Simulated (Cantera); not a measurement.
An adiabatic, constant-pressure homogeneous reactor starts with 3.73 % C2H4, 12.0 % O2, 84.2 % N2, at 1275 K and 1.01 bar.

Detailed kinetics in Cantera: GRI-Mech 3.0 (53 species, 325 reactions). GRI-Mech 3.0 was tuned for natural gas; its chemistry of ethylene as a main component is partial and can be far from experiment.

**Question.** Predict: time of steepest temperature rise; temperature at 5.00 s; equilibrium temperature; x(O2) at 5.00 s; x(CO2) at 5.00 s.

**Answer.** 
| Item | Result |
|---|---|
| time of steepest temperature rise | 0.191 ms |
| temperature at 5.00 s | 2409 K |
| equilibrium temperature | 2409 K |
| x(O2) at 5.00 s | 0.0121 (gas-phase equilibrium 0.0121) |
| x(CO2) at 5.00 s | 0.0614 (gas-phase equilibrium 0.0614) |
